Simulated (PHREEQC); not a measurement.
PHREEQC input (ion-association model, wateq4f.dat):

```
SOLUTION_MASTER_SPECIES
  Tma  Tma+  0  Tma  74.145  # tetramethylammonium, taken as a free cation
SOLUTION_SPECIES
  Tma+ = Tma+
    -log_k 0
    -gamma 4.0 0
SOLUTION 1
  temp 6.8
  units mol/kgw
  pH 7 charge
  Cs 0.65
  Si 3.6e-07
  Cl 0.002
  Tma 0.002
END
```

Output (species under 1e-12 mol/kgw left out):

```
Initial solution 1.

-----------------------------Solution composition------------------------------

	Elements           Molality       Moles

	Cl                2.000e-03   2.000e-03
	Cs                6.500e-01   6.500e-01
	Si                3.600e-07   3.600e-07
	Tma               2.000e-03   2.000e-03

----------------------------Description of solution----------------------------

                                       pH  =  14.274      Charge balance
                                       pe  =   4.000
                        Activity of water  =   0.978
                 Ionic strength (mol/kgw)  =   6.520e-01
                       Mass of water (kg)  =   1.000e+00
                 Total alkalinity (eq/kg)  =   6.500e-01
                       Temperature (°C)  =   6.80
                  Electrical balance (eq)  =   1.109e-15
 Percent error, 100*(Cat-|An|)/(Cat+|An|)  =   0.00
                               Iterations  =  13
                                  Total H  = 1.116624e+02
                                  Total O  = 5.615622e+01

----------------------------Distribution of species----------------------------

                                               Log       Log       Log    mole V
   Species          Molality    Activity  Molality  Activity     Gamma  cm³/mol

   OH-             6.500e-01   4.023e-01    -0.187    -0.395    -0.208     (0)
   H2O             5.551e+01   9.778e-01     1.744    -0.010     0.000     18.02
Cl            2.000e-03
   Cl-             2.000e-03   1.266e-03    -2.699    -2.898    -0.199     (0)
Cs            6.500e-01
   Cs+             6.500e-01   4.881e-01    -0.187    -0.312    -0.124     (0)
Si            3.600e-07
   H2SiO4-2        3.272e-07   7.136e-08    -6.485    -7.147    -0.661     (0)
   H3SiO4-         3.281e-08   2.094e-08    -7.484    -7.679    -0.195     (0)
   H4SiO4          1.331e-12   1.547e-12   -11.876   -11.811     0.065     (0)
Tma           2.000e-03
   Tma+            2.000e-03   1.277e-03    -2.699    -2.894    -0.195     (0)

------------------------------Saturation indices-------------------------------

  Phase               SI** log IAP   log K(279 K,   1 atm)

  Chalcedony       -8.01    -11.79   -3.78  SiO2
  Cristobalite     -7.94    -11.79   -3.85  SiO2
  H2(g)           -36.55    -39.61   -3.07  H2
  H2O(g)           -2.02     -0.01    2.01  H2O
  O2(g)           -16.69    -19.43   -2.73  O2
  Quartz           -7.53    -11.79   -4.27  SiO2
  Silicagel        -8.56    -11.79   -3.23  SiO2
  SiO2(a)          -8.92    -11.79   -2.87  SiO2

**For a gas, SI = log10(fugacity). Fugacity = pressure * phi / 1 atm.
  For ideal gases, phi = 1.
```

Precipitation was switched off in this run. Complexes and solids missing from the database can't appear. (CH3)4N+ isn't in the database: it is added as a free cation with an ion size of 4 Å. Constants without temperature data keep their 25 °C values here. Rows of some solids may be left out of the saturation table. The pe isn't typed and stays at its default of 4, so the indices of metals, sulfur and redox gases mean little. Solids whose constants lack an enthalpy keep their 25 °C log K in the table.
